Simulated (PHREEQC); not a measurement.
0.12 g of hydrous ferric oxide (600 m²/g; 0.2 weak and 0.005 strong sites per Fe, Dzombak-Morel constants, diffuse double layer) in 1 kg of water with 0.3 mol/kgw of an inert sodium salt and 8.7e-06 mol/kgw NaAsO2, at 25 °C; the pH is set by adding NaOH or the inert anion's acid. No oxygen is let in. The system is closed to CO2. Precipitation was switched off in this run.

The series has 17 steps of pH, from 3 to 9.

Equilibrium calculation in PHREEQC: ion-association model, wateq4f.dat.

### Question
Near which pH is half of the As sorbed, and on which side is more sorbed?

### Answer
Near pH 3.3, with more sorbed at higher pH.

The oxide is taken as insoluble; below pH 4 it would dissolve.
